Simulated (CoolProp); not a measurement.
Properties of CF3OCH3 (HFE-143m) along the isobar 3.13 MPa (Tc = 377.9 K, pc = 3.645 MPa, ω = 0.289).

Computed with CoolProp (reference Helmholtz-energy equation of state, Akasaka 2012).

```
T (K)   phase  cv (kJ/(kg K))  speed of sound (m/s)
-----  ------  --------------  --------------------
289.2  liquid             [?]                 565.9
307.9  liquid          0.9945                 487.7
326.6  liquid           1.021                 405.6
345.3  liquid           1.055                   [?]
364    liquid           1.119                   [?]
382.6     gas           1.104                 123.8
401.3     gas           1.089                 142.6
420       gas           1.097                 155.9
```

Question: Fill in the missing entries.

Answer: 
- 289.2, cv (kJ/(kg K)): 0.9705
- 345.3, speed of sound (m/s): 315.4
- 364, speed of sound (m/s): 202.2
